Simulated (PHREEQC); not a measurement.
Part of a PHREEQC output (ion-association model, phreeqc.dat) (species under 1e-09 mol/kgw left out):

```
Initial solution 1.

-----------------------------Solution composition------------------------------

	Elements           Molality       Moles

	F                 2.100e-04   2.100e-04
	Fe(2)             4.800e-03   4.800e-03
	Na                2.100e-04   2.100e-04
	S(6)              4.800e-03   4.800e-03

----------------------------Description of solution----------------------------

                                       pH  =   5.464      Charge balance
                                       pe  =   4.000
    Specific Conductance (µS/cm,  91°C)  = 2060
                        Density (g/cm³)  =   0.96539
                               Volume (L)  =   1.03662
                        Activity of water  =   1.000
                 Ionic strength (mol/kgw)  =   1.264e-02
                       Mass of water (kg)  =   1.000e+00
                 Total alkalinity (eq/kg)  =   8.605e-17
                       Temperature (°C)  =  91.00
                  Electrical balance (eq)  =   1.733e-15
 Percent error, 100*(Cat-|An|)/(Cat+|An|)  =   0.00
                               Iterations  =   6
                                  Total H  = 1.110125e+02
                                  Total O  = 5.552543e+01

----------------------------Distribution of species----------------------------

                                               Log       Log       Log    mole V
   Species          Molality    Activity  Molality  Activity     Gamma  cm³/mol

   H+              3.846e-06   3.436e-06    -5.415    -5.464    -0.049      0.00
   OH-             1.364e-07   1.193e-07    -6.865    -6.923    -0.058     -5.11
   H2O             5.551e+01   9.999e-01     1.744    -0.000     0.000     18.68
F             2.100e-04
   F-              2.027e-04   1.773e-04    -3.693    -3.751    -0.058     -3.22
   FeF+            3.828e-06   3.357e-06    -5.417    -5.474    -0.057     (0)
   HF              3.414e-06   3.424e-06    -5.467    -5.465     0.001     14.04
   NaF             1.853e-08   1.859e-08    -7.732    -7.731     0.001      8.57
   HF2-            2.851e-09   2.500e-09    -8.545    -8.602    -0.057     22.05
Fe(2)         4.800e-03
   Fe+2            3.103e-03   1.893e-03    -2.508    -2.723    -0.215    -19.94
   FeSO4           1.682e-03   1.687e-03    -2.774    -2.773     0.001    -16.59
   FeOH+           1.122e-05   9.879e-06    -4.950    -5.005    -0.055     (0)
   FeF+            3.828e-06   3.357e-06    -5.417    -5.474    -0.057     (0)
   FeHSO4+         9.123e-08   8.000e-08    -7.040    -7.097    -0.057     (0)
   Fe(OH)2         2.683e-09   2.691e-09    -8.571    -8.570     0.001     (0)
Na            2.100e-04
   Na+             2.073e-04   1.822e-04    -3.683    -3.740    -0.056      0.34
   NaSO4-          2.722e-06   2.400e-06    -5.565    -5.620    -0.055      8.18
   NaF             1.853e-08   1.859e-08    -7.732    -7.731     0.001      8.57
S(6)          4.800e-03
   SO4-2           3.111e-03   1.866e-03    -2.507    -2.729    -0.222     14.47
   FeSO4           1.682e-03   1.687e-03    -2.774    -2.773     0.001    -16.59
   HSO4-           4.009e-06   3.515e-06    -5.397    -5.454    -0.057     41.17
   NaSO4-          2.722e-06   2.400e-06    -5.565    -5.620    -0.055      8.18
   FeHSO4+         9.123e-08   8.000e-08    -7.040    -7.097    -0.057     (0)

------------------------------Saturation indices-------------------------------

  Phase               SI** log IAP   log K(364 K,   1 atm)

  H2(g)           -19.20    -22.31   -3.12  H2
  H2O(g)           -0.15     -0.00    0.15  H2O
  Melanterite      -3.77     -5.45   -1.69  FeSO4:7H2O
  O2(g)           -27.20    -30.32   -3.11  O2

**For a gas, SI = log10(fugacity). Fugacity = pressure * phi / 1 atm.
  For ideal gases, phi = 1.
```

### Question
What share of the F does its main species hold, and what mean charge does dissolved F carry?

### Answer
F- holds 97 % of the F; over all its species the charge per F is -0.95.

No solid was allowed to form. Complexes and solids missing from the database can't appear. Away from 25 °C the constants follow the database's enthalpies or fits; those with neither stay at their 25 °C values. Fluoro complexes past AlF4- and FeF3 are missing from the database. Rows of some solids may be left out of the saturation table. The pe isn't typed and stays at its default of 4, so the indices of metals, sulfur and redox gases mean little. Solids whose constants lack an enthalpy keep their 25 °C log K in the table.
